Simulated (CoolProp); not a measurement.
A single-stage vapour-compression cycle with the fluid: evaporating at 210.15 K (dew point), condensing at 249.15 K (bubble point), superheat 2 K, subcooling 8 K, compressor efficiency 0.6, no pressure losses. The same conditions are run with several fluids, on thermodynamics alone (safety and materials aside).

The numbers come from the reference Helmholtz-energy equation of state of each fluid (CHF3 (R23): Penoncello 2003; ammonia: Gao 2020; fluoroethane (R161): Wu 2012; R410A: Lemmon 2003; R13: Platzer 1990; R134a: Tillner-Roth 1994) in CoolProp. The equations of Platzer and Polt are older, rougher fits. Blends and air are pseudo-pure fits.

**Question.** Rank CHF3 (R23), ammonia, fluoroethane (R161), R410A, R13, R134a by cooling COP, highest first.

**Answer.** R134a (2.94), fluoroethane (R161) (2.90), R410A (2.86), R13 (2.78), CHF3 (R23) (2.75), ammonia (2.69)

```json
[
 {"fluid": "CHF3 (R23)", "pressure ratio": "4.52", "discharge temperature (K)": "314.4", "refrigerating effect (kJ/kg)": "183", "volumetric capacity (kJ/m³)": "2140"},
 {"fluid": "ammonia", "pressure ratio": "8.88", "discharge temperature (K)": "440.3", "refrigerating effect (kJ/kg)": "1320", "volumetric capacity (kJ/m³)": "230"},
 {"fluid": "fluoroethane (R161)", "pressure ratio": "6.81", "discharge temperature (K)": "330.5", "refrigerating effect (kJ/kg)": "393", "volumetric capacity (kJ/m³)": "289"},
 {"fluid": "R410A", "pressure ratio": "6.37", "discharge temperature (K)": "324.5", "refrigerating effect (kJ/kg)": "241", "volumetric capacity (kJ/m³)": "551"},
 {"fluid": "R13", "pressure ratio": "4.12", "discharge temperature (K)": "288.7", "refrigerating effect (kJ/kg)": "111", "volumetric capacity (kJ/m³)": "1750"},
 {"fluid": "R134a", "pressure ratio": "8.53", "discharge temperature (K)": "304.4", "refrigerating effect (kJ/kg)": "203", "volumetric capacity (kJ/m³)": "154"}
]
```
